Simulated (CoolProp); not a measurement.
A single-stage vapour-compression cycle with the fluid: evaporating at 239.15 K (dew point), condensing at 279.15 K (bubble point), superheat 8 K, subcooling 2 K, compressor efficiency 0.65, no pressure losses. The same conditions are run with several fluids, on thermodynamics alone (safety and materials aside).

The numbers come from the reference Helmholtz-energy equation of state of each fluid (nitrous oxide: Lemmon 2006; 1-butene: Lemmon 2005; hydrogen chloride: Thol 2018; R227EA: Lemmon 2016; R1123: Akasaka 2020; R236FA: Pan 2012) in CoolProp.

```
fluid              cooling COP  pressure ratio  discharge temperature (K)  refrigerating effect (kJ/kg)  volumetric capacity (kJ/m³)
-----------------  -----------  --------------  -------------------------  ----------------------------  ---------------------------
nitrous oxide             2.88            3.14                      349.7                           233                            ?
1-butene                  3.43            5.37                          ?                           347                          286
hydrogen chloride         2.99            3.20                      380.6                           315                         5950
R227EA                       ?            5.51                      293.5                             ?                            ?
R1123                     3.16            3.74                      317.5                           157                            ?
R236FA                    3.33            6.58                          ?                           136                          213
```

Task: Fill in the missing entries.

Result: 
- nitrous oxide, volumetric capacity (kJ/m³): 6590
- 1-butene, discharge temperature (K): 318.8
- R227EA, cooling COP: 3.23
- R227EA, refrigerating effect (kJ/kg): 104
- R227EA, volumetric capacity (kJ/m³): 388
- R1123, volumetric capacity (kJ/m³): 2340
- R236FA, discharge temperature (K): 301.9
